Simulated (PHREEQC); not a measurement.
PHREEQC input (ion-association model, phreeqc.dat):

```
SOLUTION 1
  temp 25
  units mol/kgw
  pH 7 charge
  Br 0.0014
  Na 0.2414
  Cl 0.24
END
```

Output (species under 1e-12 mol/kgw left out):

```
Initial solution 1.

-----------------------------Solution composition------------------------------

	Elements           Molality       Moles

	Br                1.400e-03   1.400e-03
	Cl                2.400e-01   2.400e-01
	Na                2.414e-01   2.414e-01

----------------------------Description of solution----------------------------

                                       pH  =   6.970      Charge balance
                                       pe  =   4.000
    Specific Conductance (µS/cm,  25°C)  = 23589
                        Density (g/cm³)  =   1.00689
                               Volume (L)  =   1.00723
                        Activity of water  =   0.992
                 Ionic strength (mol/kgw)  =   2.414e-01
                       Mass of water (kg)  =   1.000e+00
                 Total alkalinity (eq/kg)  =   3.289e-17
                       Temperature (°C)  =  25.00
                  Electrical balance (eq)  =  -4.857e-12
 Percent error, 100*(Cat-|An|)/(Cat+|An|)  =  -0.00
                               Iterations  =   4
                                  Total H  = 1.110124e+02
                                  Total O  = 5.550622e+01

----------------------------Distribution of species----------------------------

                                               Log       Log       Log    mole V
   Species          Molality    Activity  Molality  Activity     Gamma  cm³/mol

   OH-             1.355e-07   9.373e-08    -6.868    -7.028    -0.160     -3.41
   H+              1.355e-07   1.071e-07    -6.868    -6.970    -0.102      0.00
   H2O             5.551e+01   9.918e-01     1.744    -0.004     0.000     18.07
Br            1.400e-03
   Br-             1.400e-03   9.491e-04    -2.854    -3.023    -0.169     24.97
Cl            2.400e-01
   Cl-             2.400e-01   1.684e-01    -0.620    -0.774    -0.154     18.50
Na            2.414e-01
   Na+             2.414e-01   1.784e-01    -0.617    -0.749    -0.131     -0.88

------------------------------Saturation indices-------------------------------

  Phase               SI** log IAP   log K(298 K,   1 atm)

  H2(g)           -21.99    -25.09   -3.10  H2
  H2O(g)           -1.51     -0.00    1.50  H2O
  Halite           -3.09     -1.52    1.57  NaCl
  O2(g)           -39.31    -42.21   -2.89  O2

**For a gas, SI = log10(fugacity). Fugacity = pressure * phi / 1 atm.
  For ideal gases, phi = 1.
```

No solid was allowed to form. Rows of some solids may be left out of the saturation table. The pe isn't typed and stays at its default of 4, so the indices of metals, sulfur and redox gases mean little.
